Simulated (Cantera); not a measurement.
A perfectly stirred reactor is fed with CH₄ : O₂ : N₂ = 1 : 1.25 : 4.7 (molar parts), equivalence ratio 1.6, at 0.987 atm; it is adiabatic with a 623 K inlet, and is followed from long to short residence time, starting on the burning branch (τ in s: 0.066, 0.024, 0.0088, 0.0032, 0.0012, 0.00042, 0.00015, 5.5e-05, 2e-05).

Computed with Cantera and GRI-Mech 3.0 (53 species, 325 reactions).

Task: Predict: blow-out, bracketed by the residence times tried; x(CH₄) at τ = 66.0 ms; x(O₂) at τ = 66.0 ms; x(H₂O₂) at τ = 66.0 ms; x(NO) at τ = 66.0 ms; x(CH₂O) at τ = 66.0 ms; x(CH₄) at τ = 1.20 ms; x(O₂) at τ = 1.20 ms; x(H₂O₂) at τ = 1.20 ms; x(NO) at τ = 1.20 ms; x(CH₂O) at τ = 1.20 ms.

Result: 
| Item | Value |
|---|---|
| blow-out, bracketed by the residence times tried | burning at 0.420 ms, out at 0.150 ms |
| x(CH₄) at τ = 66.0 ms | 0.000642 |
| x(O₂) at τ = 66.0 ms | 0.000148 |
| x(H₂O₂) at τ = 66.0 ms | 2.71e-9 |
| x(NO) at τ = 66.0 ms | 0.000128 |
| x(CH₂O) at τ = 66.0 ms | 3.70e-6 |
| x(CH₄) at τ = 1.20 ms | 0.00381 |
| x(O₂) at τ = 1.20 ms | 0.00403 |
| x(H₂O₂) at τ = 1.20 ms | 8.84e-8 |
| x(NO) at τ = 1.20 ms | 5.42e-5 |
| x(CH₂O) at τ = 1.20 ms | 6.54e-5 |
